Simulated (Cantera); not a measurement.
Source: NASA polynomial tables (part measured, part estimated), evaluated in Cantera. Values are per mole of reaction as written; species without (g) are pure solids or liquids, kept so even where they would boil at 1 bar. NbO: taken at fixed stoichiometry.

3 NO2(g) + 4 NbO ⇌ 2 Nb2O5 + 3 N(g)

| T (K) | ΔH° (kJ) | ΔS° (J/K) | ΔG° (kJ) | log10 K |
|---|---|---|---|---|
| 300 | … | … | … | … |
| 1200 | -758.0 | -96.2 | -642.6 | 27.97 |
| 1250 | … | … | … | … |
| 1300 | … | … | … | … |
| 1350 | -751.9 | -91.4 | -628.5 | 24.32 |
| 1400 | … | … | … | … |
| 1450 | -748.3 | -88.8 | -619.5 | 22.32 |

What belongs in the gaps?


- 300, ΔH° (kJ): -804.9
- 300, ΔS° (J/K): -169.7
- 300, ΔG° (kJ): -754.0
- 300, log10 K: 131.28
- 1250, ΔH° (kJ): -755.9
- 1250, ΔS° (J/K): -94.5
- 1250, ΔG° (kJ): -637.8
- 1250, log10 K: 26.65
- 1300, ΔH° (kJ): -753.9
- 1300, ΔS° (J/K): -92.9
- 1300, ΔG° (kJ): -633.1
- 1300, log10 K: 25.44
- 1400, ΔH° (kJ): -750.0
- 1400, ΔS° (J/K): -90.1
- 1400, ΔG° (kJ): -624.0
- 1400, log10 K: 23.28
